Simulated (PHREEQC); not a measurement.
## Arsenic or selenium liquor: an equilibrium model

Consider water at 25 °C with 0.0046 mol H2SeO3, 0.00027 mol NaOH and 0.00022 mol FeCl3 per kg of water. Closed to the air; pH follows from the charge balance.

All values are PHREEQC results (ion-association model, wateq4f.dat), not measurements.

Q: Give the saturation index SI = log(IAP/K) of Fe(OH)3(a) (Fe(OH)3), Goethite (FeOOH), Fe2(SeO3)3 (Fe2(SeO3)3), Hematite (Fe2O3), before anything precipitates. Which could form?

A: Fe(OH)3(a) -1.27; Goethite +4.62; Fe2(SeO3)3 +1.05; Hematite +11.25. Supersaturated: Goethite, Fe2(SeO3)3, Hematite. (pH 2.69.)

A positive SI says that a solid can form, not how fast.
